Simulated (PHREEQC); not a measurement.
Consider water at 20 °C with 11 mmol/kgw SrCl2, 22 mmol/kgw CO2 and 2.25 mmol/kgw MgSO4. Closed to the air; pH follows from the charge balance.

Model: ion-association model, phreeqc.dat, run in PHREEQC.

Problem. The ionic strength comes out as 0.0388 mol/kgw. What activity coefficients do HSO4-, SrHCO3+, Cl-, Sr+2, SO4-2 get?

Solution. HSO4- 0.84, SrHCO3+ 0.84, Cl- 0.83, Sr+2 0.51, SO4-2 0.50.

This is a speciation only: nothing precipitates in the calculation. The solution is supersaturated, for example in Celestite, so a real one may precipitate; this is no full list.
